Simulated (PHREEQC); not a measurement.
PHREEQC input (ion-association model, wateq4f.dat):

```
SOLUTION 1
  temp 63
  units mmol/kgw
  pH 7 charge
  S(6) 2.94
  Fe(3) 1.96
END
```

Output:

```
Initial solution 1.

-----------------------------Solution composition------------------------------

	Elements           Molality       Moles

	Fe(3)             1.960e-03   1.960e-03
	S(6)              2.940e-03   2.940e-03

----------------------------Description of solution----------------------------

                                       pH  =   2.876      Charge balance
                                       pe  =   4.000
                        Activity of water  =   1.000
                 Ionic strength (mol/kgw)  =   7.177e-03
                       Mass of water (kg)  =   1.000e+00
                 Total alkalinity (eq/kg)  =  -3.920e-03
                       Temperature (°C)  =  63.00
                  Electrical balance (eq)  =   2.186e-16
 Percent error, 100*(Cat-|An|)/(Cat+|An|)  =   0.00
                               Iterations  =  10
                                  Total H  = 1.110163e+02
                                  Total O  = 5.551990e+01

----------------------------Distribution of species----------------------------

                                               Log       Log       Log    mole V
   Species          Molality    Activity  Molality  Activity     Gamma  cm³/mol

   H+              1.450e-03   1.332e-03    -2.839    -2.876    -0.037      0.00
   OH-             8.993e-11   8.158e-11   -10.046   -10.088    -0.042     (0)
   H2O             5.551e+01   9.999e-01     1.744    -0.000     0.000     18.35
Fe(3)         1.960e-03
   FeOH+2          8.131e-04   5.586e-04    -3.090    -3.253    -0.163     (0)
   Fe(OH)2+        5.472e-04   4.987e-04    -3.262    -3.302    -0.040     (0)
   FeSO4+          5.254e-04   4.783e-04    -3.280    -3.320    -0.041     (0)
   Fe+3            3.416e-05   1.584e-05    -4.467    -4.800    -0.334     (0)
   Fe(SO4)2-       1.716e-05   1.559e-05    -4.765    -4.807    -0.042     (0)
   Fe2(OH)2+4      9.704e-06   2.086e-06    -5.013    -5.681    -0.668     (0)
   FeHSO4+2        3.032e-06   2.065e-06    -5.518    -5.685    -0.167     (0)
   Fe(OH)3         2.093e-07   2.096e-07    -6.679    -6.679     0.001     (0)
   Fe3(OH)4+5      1.071e-07   9.693e-09    -6.970    -8.014    -1.043     (0)
   Fe(OH)4-        6.104e-13   5.563e-13   -12.214   -12.255    -0.040     (0)
H(0)          1.792e-17
   H2              8.960e-18   8.975e-18   -17.048   -17.047     0.001     (0)
O(0)          0.000e+00
   O2              0.000e+00   0.000e+00   -47.410   -47.409     0.001     (0)
S(6)          2.940e-03
   SO4-2           1.903e-03   1.306e-03    -2.721    -2.884    -0.163     (0)
   FeSO4+          5.254e-04   4.783e-04    -3.280    -3.320    -0.041     (0)
   HSO4-           4.746e-04   4.316e-04    -3.324    -3.365    -0.041     (0)
   Fe(SO4)2-       1.716e-05   1.559e-05    -4.765    -4.807    -0.042     (0)
   FeHSO4+2        3.032e-06   2.065e-06    -5.518    -5.685    -0.167     (0)

------------------------------Saturation indices-------------------------------

  Phase               SI** log IAP   log K(336 K,   1 atm)

  Fe(OH)3(a)       -1.06      3.83    4.89  Fe(OH)3
  Goethite          6.03      3.83   -2.20  FeOOH
  H2(g)           -13.75    -17.05   -3.30  H2
  H2O(g)           -0.64     -0.00    0.64  H2O
  Hematite         14.22      7.65   -6.56  Fe2O3
  JarositeH         4.17     -5.79   -9.96  (H3O)Fe3(SO4)2(OH)6
  Maghemite         1.27      7.65    6.39  Fe2O3
  O2(g)           -44.34    -47.41   -3.07  O2

**For a gas, SI = log10(fugacity). Fugacity = pressure * phi / 1 atm.
  For ideal gases, phi = 1.
```

This is a speciation only: nothing precipitates in the calculation. Saturation is exceeded, for instance for Hematite (slow to form), Goethite (slow to form); the values hold only as long as no solid forms. Species that the database lacks are ignored. At this temperature some constants are extrapolated from 25 °C, and those without enthalpy data are left unchanged. Rows of some solids may be left out of the saturation table. The pe isn't typed and stays at its default of 4, so the indices of metals, sulfur and redox gases mean little. Solids whose constants lack an enthalpy keep their 25 °C log K in the table.
